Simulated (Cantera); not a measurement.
Source: NASA polynomial tables (part measured, part estimated), evaluated in Cantera. Values are per mole of reaction as written; species without (g) are pure solids or liquids, kept so even where they would boil at 1 bar. FeO: taken at fixed stoichiometry.

**Question.** Between 1525 and 1775 K, where is each reaction favourable under standard conditions?
- Fe + 5 C + 5 O(g) ⇌ Fe(CO)5(g)
- 2 FeO + 10 CO(g) ⇌ 2 Fe(CO)5(g) + O2(g)
- Fe(CO)5(g) + 5 FeO ⇌ 5 CO2(g) + 6 Fe

**Answer.** 
- Fe + 5 C + 5 O(g) ⇌ Fe(CO)5(g): ΔG° is -1315 kJ at 1525 K and -1203 kJ at 1775 K; it stays negative (K > 1). ΔH° is -2001 kJ and ΔS° -450 J/K at 1775 K.
- 2 FeO + 10 CO(g) ⇌ 2 Fe(CO)5(g) + O2(g): ΔG° is 1709 kJ at 1525 K and 1952 kJ at 1775 K; it stays positive (K < 1). ΔH° is 205 kJ and ΔS° -984 J/K at 1775 K.
- Fe(CO)5(g) + 5 FeO ⇌ 5 CO2(g) + 6 Fe: ΔG° is -564 kJ at 1525 K and -661 kJ at 1775 K; it stays negative (K > 1). ΔH° is -39 kJ and ΔS° 351 J/K at 1775 K.
